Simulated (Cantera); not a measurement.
Cantera run:

```python
import numpy as np
import cantera as ct

gas_names = """
    NO2 N2
""".split()
cond_names = """
    Hg(cr) Hg(L) HgO(s)
""".split()


# ... load() reads the species with a 1 bar reference pressure and builds the phases ...
species = {s.name: s for s in load("nasa_gas.yaml", gas_names) + load("nasa_condensed.yaml", cond_names)}
# Each term lists the table entries of one substance; the one whose range holds T is used.
reactions = {
    '4 Hg + 2 NO2(g) = 4 HgO + N2(g)':
        [(-4, ['Hg(cr)', 'Hg(L)']), (-2, ['NO2']), (4, ['HgO(s)']), (1, ['N2'])],
}


def pick(names, T):
    return next(species[n] for n in names if species[n].thermo.min_temp <= T <= species[n].thermo.max_temp)


results = []
for label, terms in reactions.items():
    print(label)
    print("     T/K   dH/kJ  dS/(J/K)   dG/kJ   log10 K")
    for T in [473, 548, 623, 698, 773]:
        used = [(nu, pick(names, T)) for nu, names in terms]
        dH = sum(nu * s.thermo.h(T) for nu, s in used) / 1e6
        dS = sum(nu * s.thermo.s(T) for nu, s in used) / 1e3
        dG = dH - T * dS / 1e3
        logK = -dG * 1e6 / (ct.gas_constant * T * np.log(10))
        results.append((label, T, dH, dS, dG, logK, [s.name for _, s in used]))
        print(f"{T:8g} {dH:8.1f} {dS:8.1f} {dG:8.1f} {logK:8.2f}")
```

Result:

```
4 Hg + 2 NO2(g) = 4 HgO + N2(g)
     T/K   dH/kJ  dS/(J/K)   dG/kJ   log10 K
     473   -426.3   -298.3   -285.2    31.50
     548   -423.3   -292.4   -263.1    25.07
     623   -419.9   -286.6   -241.4    20.24
     698   -416.4   -281.2   -220.1    16.47
     773   -412.7   -276.2   -199.2    13.46
```

Cantera with NASA thermochemical tables; ideal gases at 1 bar, condensed phases pure. Condensed species are held in their standard states even where they would react or evaporate.
